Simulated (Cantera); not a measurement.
What does this Cantera script print?

```python
import numpy as np
import cantera as ct

gas_names = """
    C CF CF2 CF3 CF4 CH CHF3 CH2 CH2F2 CH3 CH3F CH4 C2 C2F2 C2F4 C2H C2HF C2H2,acetylene C2H2,vinylidene
    C2H3,vinyl C2H4 C2H5 C2H6 C3 C3H3,propargyl C3H4,allene C3H4,propyne C3H4,cyclo- C3H5,allyl
    C3H6,propylene C3H6,cyclo- C3H7,n-propyl C3H7,i-propyl C3H8 C4 C4H2 C4H4,1,3-cyclo- C4H6,butadiene
    C4H6,2-butyne C4H6,cyclo- C4H8,1-butene C4H8,cis2-buten C4H8,tr2-butene C4H8,isobutene C4H8,cyclo-
    C4H9,n-butyl C4H9,i-butyl C4H9,s-butyl C4H9,t-butyl C4H10,isobutane C4H10,n-butane C5 C5H6,1,3cyclo-
    C5H8,cyclo- C5H10,1-pentene C5H10,cyclo- C5H11,pentyl C5H11,t-pentyl C5H12,n-pentane C5H12,i-pentane
    CH3C(CH3)2CH3 C6H2 C6H5,phenyl C6H6 C6H10,cyclo- C6H12,1-hexene C6H12,cyclo- C6H13,n-hexyl
    C7H7,benzyl C7H8 C7H14,1-heptene C7H15,n-heptyl C7H16,n-heptane C8H8,styrene C8H10,ethylbenz
    C8H16,1-octene C8H17,n-octyl C8H18,isooctane C8H18,n-octane C9H19,n-nonyl C10H8,naphthale
    C10H21,n-decyl C12H9,o-bipheny C12H10,bipheny F F2 H HF H2 H2F2 H3F3 H4F4 H5F5 H6F6 H7F7 Si SiC SiC2
    SiC4H12 SiF SiF2 SiF3 SiF4 SiH SiHF3 SiH2 SiH2F2 SiH3 SiH3F SiH4 Si2 Si2C Si3
""".split()
cond_names = """
    C(gr) C6H6(L) C7H8(L) C8H18(L),n-octa Si(cr) Si(L) SiC(b)
""".split()


def load(file, names, dense=False):
    # The tables refer to 1 bar. Condensed volumes are neglected.
    table = {s.name: s for s in ct.Species.list_from_file(file)}
    out = []
    for n in names:
        d = dict(table[n].input_data)
        d["thermo"] = dict(d["thermo"], **{"reference-pressure": 1e5})
        if dense:
            d["equation-of-state"] = {"model": "constant-volume", "density": "1e6 g/cm^3"}
        out.append(ct.Species.from_dict(d))
    return out


gas = ct.Solution(thermo="ideal-gas", species=load("nasa_gas.yaml", gas_names))
cond = {s.name: ct.Solution(thermo="fixed-stoichiometry", species=[s], name=s.name)
        for s in load("nasa_condensed.yaml", cond_names, dense=True)}
atoms = {
    'SiF4': {'Si': 1, 'F': 4},
    'C2H4': {'C': 2, 'H': 4},
    'H2': {'H': 2},
}
top_T = {'C(gr)': 4500, 'SiC(b)': 3050}  # K; cautious upper limits of use, not melting points


def equilibrate(T, P, feed):
    n = {}
    for name, mol in feed.items():
        for a, k in atoms[name].items():
            n[a] = n.get(a, 0.0) + k * mol
    gas.TPX = T, P, n
    mass = sum(n.values()) * gas.mean_molecular_weight
    gas.equilibrate("TP")
    valid = [c for c in cond.values() if c.min_temp <= T <= top_T.get(c.name, c.max_temp)]
    mix = ct.Mixture([(gas, mass / gas.mean_molecular_weight)] + [(c, 0.0) for c in valid])
    mix.T, mix.P = T, P
    mix.equilibrate("TP", solver="vcs", rtol=1e-11, max_steps=5000)
    return mix


results = []
P = 100000  # Pa
for T in [998, 1098, 1198, 1298, 1398, 1498, 1598, 1698, 1798, 1898, 1998, 2098, 2198, 2298]:
    for m in [0.08, 0.11, 0.13, 0.16, 0.18, 0.21, 0.23, 0.26, 0.28, 0.31, 0.33, 0.36]:
        feed = {'SiF4': 1, 'C2H4': m, 'H2': 220}  # mol
        mix = equilibrate(T, P, feed)
        results.append((T, P, feed, dict(zip(mix.species_names, mix.species_moles))))

for T, P, feed, n in results:
    print(f"{T:7g} {feed['C2H4']:10.4g}  " + (" + ".join(c for c in cond_names if n.get(c, 0) > 1e-12) or "gas only"))
```

Output:

```
    998       0.08  gas only
    998       0.11  gas only
    998       0.13  gas only
    998       0.16  gas only
    998       0.18  gas only
    998       0.21  gas only
    998       0.23  gas only
    998       0.26  gas only
    998       0.28  gas only
    998       0.31  gas only
    998       0.33  gas only
    998       0.36  gas only
   1098       0.08  gas only
   1098       0.11  gas only
   1098       0.13  gas only
   1098       0.16  gas only
   1098       0.18  gas only
   1098       0.21  gas only
   1098       0.23  gas only
   1098       0.26  gas only
   1098       0.28  gas only
   1098       0.31  gas only
   1098       0.33  gas only
   1098       0.36  gas only
   1198       0.08  gas only
   1198       0.11  gas only
   1198       0.13  gas only
   1198       0.16  gas only
   1198       0.18  gas only
   1198       0.21  gas only
   1198       0.23  gas only
   1198       0.26  gas only
   1198       0.28  gas only
   1198       0.31  gas only
   1198       0.33  gas only
   1198       0.36  gas only
   1298       0.08  gas only
   1298       0.11  gas only
   1298       0.13  gas only
   1298       0.16  gas only
   1298       0.18  gas only
   1298       0.21  gas only
   1298       0.23  gas only
   1298       0.26  gas only
   1298       0.28  gas only
   1298       0.31  gas only
   1298       0.33  gas only
   1298       0.36  gas only
   1398       0.08  gas only
   1398       0.11  SiC(b)
   1398       0.13  SiC(b)
   1398       0.16  SiC(b)
   1398       0.18  SiC(b)
   1398       0.21  SiC(b)
   1398       0.23  SiC(b)
   1398       0.26  SiC(b)
   1398       0.28  SiC(b)
   1398       0.31  SiC(b)
   1398       0.33  SiC(b)
   1398       0.36  SiC(b)
   1498       0.08  SiC(b)
   1498       0.11  SiC(b)
   1498       0.13  SiC(b)
   1498       0.16  SiC(b)
   1498       0.18  SiC(b)
   1498       0.21  SiC(b)
   1498       0.23  SiC(b)
   1498       0.26  SiC(b)
   1498       0.28  SiC(b)
   1498       0.31  SiC(b)
   1498       0.33  SiC(b)
   1498       0.36  C(gr) + SiC(b)
   1598       0.08  SiC(b)
   1598       0.11  SiC(b)
   1598       0.13  SiC(b)
   1598       0.16  SiC(b)
   1598       0.18  SiC(b)
   1598       0.21  SiC(b)
   1598       0.23  SiC(b)
   1598       0.26  SiC(b)
   1598       0.28  SiC(b)
   1598       0.31  C(gr) + SiC(b)
   1598       0.33  C(gr) + SiC(b)
   1598       0.36  C(gr) + SiC(b)
   1698       0.08  SiC(b)
   1698       0.11  SiC(b)
   1698       0.13  SiC(b)
   1698       0.16  SiC(b)
   1698       0.18  SiC(b)
   1698       0.21  SiC(b)
   1698       0.23  SiC(b)
   1698       0.26  SiC(b)
   1698       0.28  SiC(b)
   1698       0.31  C(gr) + SiC(b)
   1698       0.33  C(gr) + SiC(b)
   1698       0.36  C(gr) + SiC(b)
   1798       0.08  SiC(b)
   1798       0.11  SiC(b)
   1798       0.13  SiC(b)
   1798       0.16  SiC(b)
   1798       0.18  SiC(b)
   1798       0.21  SiC(b)
   1798       0.23  SiC(b)
   1798       0.26  SiC(b)
   1798       0.28  SiC(b)
   1798       0.31  SiC(b)
   1798       0.33  SiC(b)
   1798       0.36  C(gr) + SiC(b)
   1898       0.08  SiC(b)
   1898       0.11  SiC(b)
   1898       0.13  SiC(b)
   1898       0.16  SiC(b)
   1898       0.18  SiC(b)
   1898       0.21  SiC(b)
   1898       0.23  SiC(b)
   1898       0.26  SiC(b)
   1898       0.28  SiC(b)
   1898       0.31  SiC(b)
   1898       0.33  SiC(b)
   1898       0.36  SiC(b)
   1998       0.08  SiC(b)
   1998       0.11  SiC(b)
   1998       0.13  SiC(b)
   1998       0.16  SiC(b)
   1998       0.18  SiC(b)
   1998       0.21  SiC(b)
   1998       0.23  SiC(b)
   1998       0.26  SiC(b)
   1998       0.28  SiC(b)
   1998       0.31  SiC(b)
   1998       0.33  SiC(b)
   1998       0.36  SiC(b)
   2098       0.08  SiC(b)
   2098       0.11  SiC(b)
   2098       0.13  SiC(b)
   2098       0.16  SiC(b)
   2098       0.18  SiC(b)
   2098       0.21  SiC(b)
   2098       0.23  SiC(b)
   2098       0.26  SiC(b)
   2098       0.28  SiC(b)
   2098       0.31  SiC(b)
   2098       0.33  SiC(b)
   2098       0.36  SiC(b)
   2198       0.08  SiC(b)
   2198       0.11  SiC(b)
   2198       0.13  SiC(b)
   2198       0.16  SiC(b)
   2198       0.18  SiC(b)
   2198       0.21  SiC(b)
   2198       0.23  SiC(b)
   2198       0.26  SiC(b)
   2198       0.28  SiC(b)
   2198       0.31  SiC(b)
   2198       0.33  SiC(b)
   2198       0.36  SiC(b)
   2298       0.08  SiC(b)
   2298       0.11  SiC(b)
   2298       0.13  SiC(b)
   2298       0.16  SiC(b)
   2298       0.18  SiC(b)
   2298       0.21  SiC(b)
   2298       0.23  SiC(b)
   2298       0.26  SiC(b)
   2298       0.28  SiC(b)
   2298       0.31  SiC(b)
   2298       0.33  SiC(b)
   2298       0.36  SiC(b)
```

Equilibrium computed with Cantera from the NASA thermochemical tables; the gas is ideal and each condensed phase is pure. The tables' values for SiF2, SiF3 are old estimates.
